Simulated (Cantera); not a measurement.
A freely propagating, adiabatic, planar premixed flame of C2H6 : O2 : N2 = 1 : 3.72 : 14 (molar parts), equivalence ratio 0.94, unburnt at 398 K and 1.01 bar; mixture-averaged transport, grid criteria slope 0.08 and curve 0.16, no radiation.

Model: GRI-Mech 3.0 (53 species, 325 reactions), integrated in Cantera. Burning velocities carry a grid error of a few per cent, more on coarse grids.

Q: What does this change do: C2H6 1 to 0.76 parts?

A: 
```
quantity                     before      after
------------------------  ---------  ---------
laminar burning velocity  63.9 cm/s  42.6 cm/s
thermal thickness          0.351 mm   0.446 mm
peak x(H2O2)                8.87e-5   0.000164
peak x(H2)                   0.0177    0.00773
peak x(C2H4)                0.00494    0.00392
```
